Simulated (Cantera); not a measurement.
A freely propagating, adiabatic, planar premixed flame of 8.93 % C2H4, 19.1 % O2, 72.0 % N2, unburnt at 700 K and 2.76 atm; mixture-averaged transport, grid criteria slope 0.08 and curve 0.16, no radiation.

Detailed kinetics in Cantera: GRI-Mech 3.0 (53 species, 325 reactions). GRI-Mech 3.0 was tuned for natural gas; its chemistry of ethylene as a main component is partial and can be far from experiment. Burning velocities carry a grid error of a few per cent, more on coarse grids.

**Question.** Predict: laminar burning velocity; thermal thickness; peak x(HCN); peak x(H); peak x(H2O2).

**Answer.** 
| Property | Value |
|---|---|
| laminar burning velocity | 305 cm/s |
| thermal thickness | 0.0839 mm |
| peak x(HCN) | 3.76e-5 |
| peak x(H) | 0.0149 |
| peak x(H2O2) | 0.000235 |
